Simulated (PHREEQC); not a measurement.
Predominance of Ag at 25 °C: total Ag 1e-05 mol/kgw, F 0.012, in an inert sodium salt; pH is set by adding NaOH or an inert acid, and the ionic strength runs from 0.046 to 0.18 mol/kgw over the map. No CO2 enters from the air. The second axis is pe, inside the stability field of water, with full redox equilibrium. The run lets Ag2O, AgMetal precipitate or redissolve, and no other solid.  Each point names the form that holds most of the Ag.

Model: ion-association model, wateq4f.dat, run in PHREEQC.

Q: Which form predominates at each of these points? (1) pH 6, pe 4 (Eh 0.24 V); (2) pH 2, pe 0 (Eh 0.00 V); (3) pH 3, pe 11 (Eh 0.65 V); (4) pH 7, pe 10 (Eh 0.59 V).

A: (1) AgMetal (solid); (2) AgMetal (solid); (3) Ag+; (4) Ag+.

Phases and species missing from the database can't appear, and slow reactions may keep a real system off this map.
